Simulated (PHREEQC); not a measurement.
PHREEQC input (ion-association model, phreeqc.dat):

```
SOLUTION 1
  temp 25
  units mmol/kgw
  pH 7 charge
  K 99.3
  Si 14
  C(4) 34
END
```

Output (species under 1e-08 mol/kgw left out):

```
Initial solution 1.

-----------------------------Solution composition------------------------------

	Elements           Molality       Moles

	C(4)              3.400e-02   3.400e-02
	K                 9.930e-02   9.930e-02
	Si                1.400e-02   1.400e-02

----------------------------Description of solution----------------------------

                                       pH  =  12.059      Charge balance
                                       pe  =   4.000
    Specific Conductance (µS/cm,  25°C)  = 11709
                        Density (g/cm³)  =   1.00346
                               Volume (L)  =   1.00405
                        Activity of water  =   0.997
                 Ionic strength (mol/kgw)  =   1.350e-01
                       Mass of water (kg)  =   1.000e+00
                 Total alkalinity (eq/kg)  =   9.930e-02
                       Total CO2 (mol/kg)  =   3.400e-02
                       Temperature (°C)  =  25.00
                  Electrical balance (eq)  =  -2.779e-15
 Percent error, 100*(Cat-|An|)/(Cat+|An|)  =  -0.00
                               Iterations  =   9
                                  Total H  = 1.110684e+02
                                  Total O  = 5.567987e+01

----------------------------Distribution of species----------------------------

                                               Log       Log       Log    mole V
   Species          Molality    Activity  Molality  Activity     Gamma  cm³/mol

   OH-             1.566e-02   1.156e-02    -1.805    -1.937    -0.132     -3.64
   H2O             5.551e+01   9.972e-01     1.744    -0.001     0.000     18.07
C(4)          3.400e-02
   CO3-2           3.371e-02   1.186e-02    -1.472    -1.926    -0.454     -3.94
   HCO3-           2.867e-04   2.208e-04    -3.543    -3.656    -0.113     25.31
K             9.930e-02
   K+              9.930e-02   7.366e-02    -1.003    -1.133    -0.130      9.28
Si            1.400e-02
   H3SiO4-         1.197e-02   8.946e-03    -1.922    -2.048    -0.126     28.29
   H2SiO4-2        1.981e-03   6.969e-04    -2.703    -3.157    -0.454     (0)
   H4SiO4          5.135e-05   5.297e-05    -4.289    -4.276     0.013     52.08

------------------------------Saturation indices-------------------------------

  Phase               SI** log IAP   log K(298 K,   1 atm)

  Chalcedony       -0.72     -4.27   -3.55  SiO2
  CO2(g)           -7.89     -9.36   -1.47  CO2
  H2(g)           -32.17    -35.27   -3.10  H2
  H2O(g)           -1.50     -0.00    1.50  H2O
  O2(g)           -18.95    -21.85   -2.89  O2
  Quartz           -0.29     -4.27   -3.98  SiO2
  SiO2(a)          -1.56     -4.27   -2.71  SiO2

**For a gas, SI = log10(fugacity). Fugacity = pressure * phi / 1 atm.
  For ideal gases, phi = 1.
```

No solid was allowed to form. Rows of some solids may be left out of the saturation table. The pe isn't typed and stays at its default of 4, so the indices of metals, sulfur and redox gases mean little. The printed conductance leaves out ions that have no diffusion coefficient in the database.
